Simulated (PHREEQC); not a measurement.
PHREEQC input (ion-association model, wateq4f.dat):

```
SOLUTION 1
  temp 25
  units mol/kgw
  pH 7 charge
  F 0.00532
  N(-3) 0.00124
  Si 0.00037
  S(6) 0.00099
END
```

Output (species under 1e-10 mol/kgw left out):

```
Initial solution 1.

-----------------------------Solution composition------------------------------

	Elements           Molality       Moles

	F                 5.320e-03   5.320e-03
	N(-3)             1.240e-03   1.240e-03
	S(6)              9.900e-04   9.900e-04
	Si                3.700e-04   3.700e-04

----------------------------Description of solution----------------------------

                                       pH  =   2.698      Charge balance
                                       pe  =   4.000
                        Activity of water  =   1.000
                 Ionic strength (mol/kgw)  =   4.553e-03
                       Mass of water (kg)  =   1.000e+00
                 Total alkalinity (eq/kg)  =  -6.060e-03
                       Temperature (°C)  =  25.00
                  Electrical balance (eq)  =  -1.234e-12
 Percent error, 100*(Cat-|An|)/(Cat+|An|)  =  -0.00
                               Iterations  =  16
                                  Total H  = 1.110223e+02
                                  Total O  = 5.551033e+01

----------------------------Distribution of species----------------------------

                                               Log       Log       Log    mole V
   Species          Molality    Activity  Molality  Activity     Gamma  cm³/mol

   H+              2.144e-03   2.007e-03    -2.669    -2.698    -0.029      0.00
   H2O             5.551e+01   9.999e-01     1.744    -0.000     0.000     18.07
F             5.320e-03
   HF              2.415e-03   2.418e-03    -2.617    -2.617     0.000     (0)
   F-              8.647e-04   8.034e-04    -3.063    -3.095    -0.032     (0)
   SiF6-2          3.322e-04   2.498e-04    -3.479    -3.602    -0.124     (0)
   H2F2            1.522e-05   1.524e-05    -4.818    -4.817     0.000     (0)
   HF2-            8.023e-06   7.454e-06    -5.096    -5.128    -0.032     (0)
N(-3)         1.240e-03
   NH4+            1.230e-03   1.144e-03    -2.910    -2.942    -0.032     (0)
   NH4SO4-         1.007e-05   9.373e-06    -4.997    -5.028    -0.031     (0)
   NH3             3.248e-10   3.248e-10    -9.488    -9.488     0.000     (0)
S(6)          9.900e-04
   SO4-2           8.465e-04   6.361e-04    -3.072    -3.196    -0.124     (0)
   HSO4-           1.334e-04   1.241e-04    -3.875    -3.906    -0.031     (0)
   NH4SO4-         1.007e-05   9.373e-06    -4.997    -5.028    -0.031     (0)
Si            3.700e-04
   SiF6-2          3.322e-04   2.498e-04    -3.479    -3.602    -0.124     (0)
   H4SiO4          3.777e-05   3.781e-05    -4.423    -4.422     0.000     (0)

------------------------------Saturation indices-------------------------------

  Phase               SI** log IAP   log K(298 K,   1 atm)

  Chalcedony       -0.87     -4.42   -3.55  SiO2
  Cristobalite     -0.84     -4.42   -3.59  SiO2
  H2(g)           -13.40    -16.55   -3.15  H2
  H2O(g)           -1.51     -0.00    1.51  H2O
  NH3(g)          -11.26     -9.49    1.77  NH3
  O2(g)           -56.40    -59.29   -2.89  O2
  Quartz           -0.44     -4.42   -3.98  SiO2
  Silicagel        -1.40     -4.42   -3.02  SiO2
  SiO2(a)          -1.71     -4.42   -2.71  SiO2

**For a gas, SI = log10(fugacity). Fugacity = pressure * phi / 1 atm.
  For ideal gases, phi = 1.
```

This is a speciation only: nothing precipitates in the calculation. Complexes and solids missing from the database can't appear. SiF6-2 is the database's only silicon fluoride. Rows of some solids may be left out of the saturation table. The pe isn't typed and stays at its default of 4, so the indices of metals, sulfur and redox gases mean little.
